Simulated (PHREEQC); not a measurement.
Part of a PHREEQC output (ion-association model, wateq4f.dat) (species under 1e-09 mol/kgw left out):

```
Initial solution 1.

-----------------------------Solution composition------------------------------

	Elements           Molality       Moles

	Al                3.610e-03   3.610e-03
	Ca                2.038e-03   2.038e-03
	Cl                8.377e-04   8.377e-04
	K                 3.836e-03   3.836e-03
	Mg                1.978e-04   1.978e-04
	N(5)              5.032e-04   5.032e-04
	Na                8.395e-03   8.395e-03
	S(6)              1.312e-02   1.312e-02

----------------------------Description of solution----------------------------

                                       pH  =   3.100
                                       pe  =  10.600
                        Activity of water  =   1.000
                 Ionic strength (mol/kgw)  =   3.115e-02
                       Mass of water (kg)  =   1.000e+00
                 Total alkalinity (eq/kg)  =  -1.306e-03
                       Temperature (°C)  =  25.00
                  Electrical balance (eq)  =   1.266e-03
 Percent error, 100*(Cat-|An|)/(Cat+|An|)  =   3.22
                               Iterations  =  12
                                  Total H  = 1.110137e+02
                                  Total O  = 5.556020e+01

----------------------------Distribution of species----------------------------

                                               Log       Log       Log    mole V
   Species          Molality    Activity  Molality  Activity     Gamma  cm³/mol

   H+              9.102e-04   7.943e-04    -3.041    -3.100    -0.059      0.00
   H2O             5.551e+01   9.995e-01     1.744    -0.000     0.000     18.07
Al            3.610e-03
   AlSO4+          2.676e-03   2.270e-03    -2.573    -2.644    -0.071     (0)
   Al+3            5.618e-04   1.649e-04    -3.250    -3.783    -0.532     (0)
   Al(SO4)2-       3.683e-04   3.125e-04    -3.434    -3.505    -0.071     (0)
   AlOH+2          3.875e-06   2.061e-06    -5.412    -5.686    -0.274     (0)
   AlHSO4+2        3.096e-07   1.599e-07    -6.509    -6.796    -0.287     (0)
   Al(OH)2+        2.380e-08   2.032e-08    -7.623    -7.692    -0.069     (0)
Ca            2.038e-03
   Ca+2            1.395e-03   7.422e-04    -2.855    -3.129    -0.274     (0)
   CaSO4           6.401e-04   6.447e-04    -3.194    -3.191     0.003     (0)
   CaHSO4+         3.539e-06   3.000e-06    -5.451    -5.523    -0.072     (0)
Cl            8.377e-04
   Cl-             8.377e-04   7.059e-04    -3.077    -3.151    -0.074     (0)
K             3.836e-03
   K+              3.724e-03   3.138e-03    -2.429    -2.503    -0.074     (0)
   KSO4-           1.124e-04   9.598e-05    -3.949    -4.018    -0.069     (0)
Mg            1.978e-04
   Mg+2            1.278e-04   6.914e-05    -3.894    -4.160    -0.267     (0)
   MgSO4           7.006e-05   7.056e-05    -4.155    -4.151     0.003     (0)
N(5)          5.032e-04
   NO3-            5.032e-04   4.217e-04    -3.298    -3.375    -0.077     (0)
Na            8.395e-03
   Na+             8.217e-03   6.982e-03    -2.085    -2.156    -0.071     (0)
   NaSO4-          1.784e-04   1.523e-04    -3.749    -3.817    -0.069     (0)
S(6)          1.312e-02
   SO4-2           8.303e-03   4.354e-03    -2.081    -2.361    -0.280     (0)
   AlSO4+          2.676e-03   2.270e-03    -2.573    -2.644    -0.071     (0)
   CaSO4           6.401e-04   6.447e-04    -3.194    -3.191     0.003     (0)
   HSO4-           3.963e-04   3.362e-04    -3.402    -3.473    -0.071     (0)
   Al(SO4)2-       3.683e-04   3.125e-04    -3.434    -3.505    -0.071     (0)
   NaSO4-          1.784e-04   1.523e-04    -3.749    -3.817    -0.069     (0)
   KSO4-           1.124e-04   9.598e-05    -3.949    -4.018    -0.069     (0)
   MgSO4           7.006e-05   7.056e-05    -4.155    -4.151     0.003     (0)
   CaHSO4+         3.539e-06   3.000e-06    -5.451    -5.523    -0.072     (0)
   AlHSO4+2        3.096e-07   1.599e-07    -6.509    -6.796    -0.287     (0)

------------------------------Saturation indices-------------------------------

  Phase               SI** log IAP   log K(298 K,   1 atm)

  Al(OH)3(a)       -5.28      5.52   10.80  Al(OH)3
  AlumK            -5.84    -11.01   -5.17  KAl(SO4)2:12H2O
  Alunite           1.42      0.02   -1.40  KAl3(SO4)2(OH)6
  Basaluminite     -9.19     13.51   22.70  Al4(OH)10SO4
  Boehmite         -3.07      5.52    8.58  AlOOH
  Brucite         -14.80      2.04   16.84  Mg(OH)2
  Diaspore         -1.36      5.52    6.88  AlOOH
  Epsomite         -4.38     -6.52   -2.14  MgSO4:7H2O
  Gibbsite         -2.59      5.52    8.11  Al(OH)3
  Gypsum           -0.91     -5.49   -4.58  CaSO4:2H2O
  H2(g)           -27.40    -30.55   -3.15  H2
  H2O(g)           -1.51     -0.00    1.51  H2O
  Halite           -6.89     -5.31    1.58  NaCl
  Jurbanite         0.19     -3.04   -3.23  AlOHSO4
  Mirabilite       -5.56     -6.68   -1.11  Na2SO4:10H2O
  O2(g)           -28.39    -31.28   -2.89  O2
  Portlandite     -19.73      3.07   22.80  Ca(OH)2
  Thenardite       -6.49     -6.67   -0.18  Na2SO4

**For a gas, SI = log10(fugacity). Fugacity = pressure * phi / 1 atm.
  For ideal gases, phi = 1.
```

Question: What share of the K does its main species hold, and what mean charge does dissolved K carry?

Answer: K+ holds 97 % of the K; over all its species the charge per K is 0.94.

No solid was allowed to form. Rows of some solids may be left out of the saturation table.
